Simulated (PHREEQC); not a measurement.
Part of a PHREEQC output (Pitzer model, pitzer.dat) (species under 1e-09 mol/kgw left out):

```
Initial solution 1.

-----------------------------Solution composition------------------------------

	Elements           Molality       Moles

	B                 6.000e-03   6.000e-03
	Br                6.700e+00   6.700e+00
	K                 4.100e+00   4.100e+00
	Na                3.000e-03   3.000e-03
	Sr                1.300e+00   1.300e+00

----------------------------Description of solution----------------------------

                                       pH  =   9.193      Charge balance
                                       pe  =   4.000
    Specific Conductance (µS/cm,  20°C)  = 205951
                        Density (g/cm³)  =   1.48013
                               Volume (L)  =   1.22291
                        Activity of water  =   0.746
                 Ionic strength (mol/kgw)  =   8.003e+00
                       Mass of water (kg)  =   1.000e+00
                 Total alkalinity (eq/kg)  =   3.000e-03
                       Temperature (°C)  =  20.00
                  Electrical balance (eq)  =  -7.270e-13
 Percent error, 100*(Cat-|An|)/(Cat+|An|)  =  -0.00
                               Iterations  =  20
                         Gamma iterations  =   7
                      Osmotic coefficient  =   1.34314
                         Density of water  =   0.99820
                                  Total H  = 1.110334e+02
                                  Total O  = 5.552721e+01

----------------------------Distribution of species----------------------------

                                                    MacInnes  MacInnes
                                MacInnes       Log       Log       Log    mole V
   Species          Molality    Activity  Molality  Activity     Gamma  cm³/mol

   OH-             4.776e-05   7.966e-06    -4.321    -5.099    -0.778      6.91
   H2O             5.551e+01   7.460e-01     1.744    -0.127     0.000     18.05
B             6.000e-03
   B(OH)3          3.044e-03   9.652e-04    -2.517    -3.015    -0.499     38.83
   B(OH)4-         2.950e-03   6.478e-04    -2.530    -3.189    -0.658     (0)
   B3O3(OH)4-      1.414e-06   7.471e-08    -5.849    -7.127    -1.277     (0)
   B4O5(OH)4-2     5.492e-07   3.735e-10    -6.260    -9.428    -3.167     (0)
Br            6.700e+00
   Br-             6.700e+00   5.321e+00     0.826     0.726    -0.100     26.04
K             4.100e+00
   K+              4.100e+00   3.537e+00     0.613     0.549    -0.064     13.06
Na            3.000e-03
   Na+             3.000e-03   5.218e-03    -2.523    -2.282     0.240      1.59
Sr            1.300e+00
   Sr+2            1.300e+00   3.919e+00     0.114     0.593     0.479     -5.38

------------------------------Saturation indices-------------------------------

  Phase               SI** log IAP   log K(293 K,   1 atm)

  Borax           -11.34      1.12   12.46  Na2(B4O5(OH)4):8H2O
  Boric_acid,s     -2.99     -3.02   -0.03  B(OH)3
  H2O(g)           -1.76     -0.13    1.63  H2O
  K2B4O7:4H2O      -6.36      7.55   13.91  K2B4O7:4H2O
  KB5O8:4H2O       -9.62     -4.95    4.67  KB5O8:4H2O
  NaB5O8:5H2O     -13.81     -7.91    5.89  NaB5O8:5H2O
  NaBO2:4H2O       -6.05      3.51    9.57  NaBO2:4H2O

**For a gas, SI = log10(fugacity). Fugacity = pressure * phi / 1 atm.
  For ideal gases, phi = 1.
```

What share of the B does its main species hold, and what mean charge does dissolved B carry?

B(OH)3 holds 51 % of the B; over all its species the charge per B is -0.49.

No solid was allowed to form. Complexes and solids missing from the database can't appear. In brines, pH and single-ion activities rest on the MacInnes convention. Rows of some solids may be left out of the saturation table. The pe isn't typed and stays at its default of 4, so the indices of metals, sulfur and redox gases mean little.
